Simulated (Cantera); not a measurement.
## Premixed flame

A freely propagating, adiabatic, planar premixed flame of 4.20 % C₂H₆, 20.1 % O₂, 75.7 % N₂, unburnt at 348 K and 8.98 atm; mixture-averaged transport, grid criteria slope 0.08 and curve 0.16, no radiation.

Cantera simulation using GRI-Mech 3.0 (53 species, 325 reactions); the numbers are that mechanism's predictions, not measurements. Burning velocities carry a grid error of a few per cent, more on coarse grids.

```
z (mm)   T (K)  u (m/s)    x C₂H₆    x O₂     x NO   x CH₂CO    x C₂H₄    x HCO
-------  -----  -------  --------  ------  -------  --------  --------  -------
-0.294     349    0.159    0.0420   0.201    <1e-8   4.15e-8   7.71e-7    <1e-8
-0.196     354    0.162    0.0420   0.201    <1e-8   5.57e-7   8.20e-6    <1e-8
-0.147     377    0.173    0.0417   0.199    <1e-8   4.84e-6   5.54e-5    <1e-8
-0.0981    496    0.228    0.0395   0.189  1.09e-8   4.92e-5  0.000427    <1e-8
-0.0490    914    0.427    0.0271   0.151  2.61e-7  0.000369   0.00247    <1e-8
-0.0245   1276    0.602    0.0121   0.115  1.26e-6  0.000795   0.00446  4.95e-7
0         1646    0.781  0.000497  0.0776  3.10e-6  0.000831   0.00173  7.85e-6
0.0245    1814    0.856   2.54e-7  0.0616  4.80e-6   7.65e-5   3.05e-5  6.24e-7
0.0490    1883    0.885     <1e-8  0.0567  6.05e-6   2.80e-6   2.91e-7  1.84e-8
0.0981    1938    0.907     <1e-8  0.0536  7.35e-6     <1e-8     <1e-8    <1e-8
0.196     1966    0.918     <1e-8  0.0525  8.29e-6     <1e-8     <1e-8    <1e-8
0.392     1974    0.922     <1e-8  0.0523  8.99e-6     <1e-8     <1e-8    <1e-8
0.785     1975    0.922     <1e-8  0.0522  9.90e-6     <1e-8     <1e-8    <1e-8
```
x: mole fraction of selected species; z is measured from the peak of heat release.

```yaml
laminar_burning_velocity: 15.9 cm/s
thermal_thickness: 0.0981 mm
peak x(CH₂CO): 0.00103
peak x(C₂H₄): 0.00458
peak x(HCO): 7.91e-6
grid_points: 146
```
